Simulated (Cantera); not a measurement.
Adiabatic ignition

An adiabatic, constant-volume homogeneous reactor starts with C₂H₄ : O₂ : N₂ = 1 : 1.58 : 5.94 (molar parts), equivalence ratio 1.9, at 1150 K and 12.0 bar.

Model: GRI-Mech 3.0 (53 species, 325 reactions), integrated in Cantera. GRI-Mech 3.0 was tuned for natural gas; its chemistry of ethylene as a main component is partial and can be far from experiment. The pressure lies above the range GRI-Mech 3.0 was tuned for (to about 10 atm). Above 3000 K some thermodynamic fits are extrapolated.

```
t (s)     T (K)  P (bar)  x C₂H₄     x O₂     x CH₃   x CH₂CO     x N₂O     x CH₄       x H
--------  -----  -------  ------  -------  --------  --------  --------  --------  --------
4.00e-6    1150     12.0   0.117    0.185    <1e-12    <1e-12    <1e-12    <1e-12    <1e-12
9.72e-6    1150     12.0   0.117    0.185  1.40e-12  2.43e-12    <1e-12    <1e-12    <1e-12
2.36e-5    1150     12.0   0.117    0.185  2.97e-12  7.82e-12    <1e-12  2.99e-12    <1e-12
5.74e-5    1150     12.0   0.117    0.185  5.28e-12  2.66e-11    <1e-12  1.43e-11    <1e-12
0.000139   1150     12.0   0.117    0.185  7.86e-12  9.07e-11    <1e-12  5.79e-11    <1e-12
0.000339   1150     12.0   0.117    0.185  1.33e-11  3.24e-10    <1e-12  2.22e-10    <1e-12
0.000823   1150     12.0   0.117    0.185  4.33e-11   1.69e-9    <1e-12   1.20e-9    <1e-12
0.00200    1150     12.0   0.117    0.185  8.46e-10   3.51e-8  1.85e-12   2.51e-8  5.94e-12
0.00486    3008     36.8  <1e-12  4.55e-5   2.28e-9  2.27e-11   1.84e-7   1.74e-9   0.00861
0.0118     3008     36.8  <1e-12  4.55e-5   2.28e-9  2.27e-11   1.84e-7   1.74e-9   0.00861
0.0287     3008     36.8  <1e-12  4.55e-5   2.28e-9  2.27e-11   1.84e-7   1.74e-9   0.00861
0.0697     3008     36.8  <1e-12  4.55e-5   2.28e-9  2.27e-11   1.84e-7   1.74e-9   0.00861
0.169      3008     36.8  <1e-12  4.55e-5   2.28e-9  2.27e-11   1.84e-7   1.74e-9   0.00861
0.412      3008     36.8  <1e-12  4.55e-5   2.28e-9  2.27e-11   1.84e-7   1.74e-9   0.00861
1.00       3008     36.8  <1e-12  4.55e-5   2.28e-9  2.27e-11   1.84e-7   1.74e-9   0.00861
```
x: mole fraction; the columns are a selection and need not sum to one.

```
Quantity                                                            Result
---------------------------------  ---------------------------------------
time of steepest temperature rise                                  3.11 ms
temperature at 1.00 s                                               3008 K
equilibrium temperature                                             3008 K
x(C₂H₄) at 1.00 s                    <1e-12 (gas-phase equilibrium <1e-12)
x(O₂) at 1.00 s                    4.55e-5 (gas-phase equilibrium 4.55e-5)
x(CH₃) at 1.00 s                   2.28e-9 (gas-phase equilibrium 2.53e-9)
```
